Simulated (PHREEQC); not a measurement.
PHREEQC input (ion-association model, phreeqc.dat):

```
SOLUTION 1
  temp 20
  units mmol/kgw
  pH 7 charge
  N(5) 12.6
  Cu(2) 6.3
  B 0.038
  F 0.152
  Cl 2.6
  K 2.6
END
```

Output (species under 1e-10 mol/kgw left out):

```
Initial solution 1.

-----------------------------Solution composition------------------------------

	Elements           Molality       Moles

	B                 3.800e-05   3.800e-05
	Cl                2.600e-03   2.600e-03
	Cu(2)             6.300e-03   6.300e-03
	F                 1.520e-04   1.520e-04
	K                 2.600e-03   2.600e-03
	N(5)              1.260e-02   1.260e-02

----------------------------Description of solution----------------------------

                                       pH  =   3.923      Charge balance
                                       pe  =   4.000
    Specific Conductance (µS/cm,  20°C)  = 1585
                        Density (g/cm³)  =   0.99931
                               Volume (L)  =   1.00207
                        Activity of water  =   1.000
                 Ionic strength (mol/kgw)  =   2.158e-02
                       Mass of water (kg)  =   1.000e+00
                 Total alkalinity (eq/kg)  =  -1.520e-04
                       Temperature (°C)  =  20.00
                  Electrical balance (eq)  =   7.674e-16
 Percent error, 100*(Cat-|An|)/(Cat+|An|)  =   0.00
                               Iterations  =  12
                                  Total H  = 1.110127e+02
                                  Total O  = 5.554413e+01

----------------------------Distribution of species----------------------------

                                               Log       Log       Log    mole V
   Species          Molality    Activity  Molality  Activity     Gamma  cm³/mol

   H+              1.347e-04   1.195e-04    -3.871    -3.923    -0.052      0.00
   H2O             5.551e+01   9.996e-01     1.744    -0.000     0.000     18.05
B             3.800e-05
   H3BO3           3.800e-05   3.818e-05    -4.420    -4.418     0.002     38.83
   BF2(OH)2-       2.543e-09   2.208e-09    -8.595    -8.656    -0.062     (0)
   BF(OH)3-        1.810e-09   1.571e-09    -8.742    -8.804    -0.062     (0)
   H2BO3-          1.930e-10   1.676e-10    -9.714    -9.776    -0.062     (0)
Cl            2.600e-03
   Cl-             2.580e-03   2.232e-03    -2.588    -2.651    -0.063     18.01
   CuCl+           1.994e-05   1.727e-05    -4.700    -4.763    -0.062      2.13
   CuCl2           1.950e-08   1.960e-08    -7.710    -7.708     0.002     24.79
Cu(2)         6.300e-03
   Cu+2            6.272e-03   3.688e-03    -2.203    -2.433    -0.231    -26.26
   CuCl+           1.994e-05   1.727e-05    -4.700    -4.763    -0.062      2.13
   CuF+            8.042e-06   6.980e-06    -5.095    -5.156    -0.062     (0)
   CuOH+           3.560e-07   3.085e-07    -6.449    -6.511    -0.062     (0)
   Cu2(OH)2+2      4.428e-08   2.513e-08    -7.354    -7.600    -0.246     (0)
   CuCl2           1.950e-08   1.960e-08    -7.710    -7.708     0.002     24.79
   Cu(OH)2         5.363e-09   5.390e-09    -8.271    -8.268     0.002     (0)
F             1.520e-04
   F-              1.262e-04   1.090e-04    -3.899    -3.963    -0.064     -1.28
   HF              1.778e-05   1.787e-05    -4.750    -4.748     0.002     12.26
   CuF+            8.042e-06   6.980e-06    -5.095    -5.156    -0.062     (0)
   HF2-            8.254e-09   7.164e-09    -8.083    -8.145    -0.062     21.91
   BF2(OH)2-       2.543e-09   2.208e-09    -8.595    -8.656    -0.062     (0)
   BF(OH)3-        1.810e-09   1.571e-09    -8.742    -8.804    -0.062     (0)
K             2.600e-03
   K+              2.600e-03   2.248e-03    -2.585    -2.648    -0.063      8.93
N(5)          1.260e-02
   NO3-            1.260e-02   1.085e-02    -1.900    -1.965    -0.065     29.08

------------------------------Saturation indices-------------------------------

  Phase               SI** log IAP   log K(293 K,   1 atm)

  H2(g)           -15.89    -18.97   -3.09  H2
  H2O(g)           -1.63     -0.00    1.63  H2O
  O2(g)           -53.22    -56.08   -2.85  O2
  Sylvite          -6.17     -5.30    0.87  KCl

**For a gas, SI = log10(fugacity). Fugacity = pressure * phi / 1 atm.
  For ideal gases, phi = 1.
```

This is a speciation only: nothing precipitates in the calculation. Complexes and solids missing from the database can't appear. Real BF4- forms and hydrolyses slowly; the run takes it at equilibrium. Rows of some solids may be left out of the saturation table. The pe isn't typed and stays at its default of 4, so the indices of metals, sulfur and redox gases mean little.
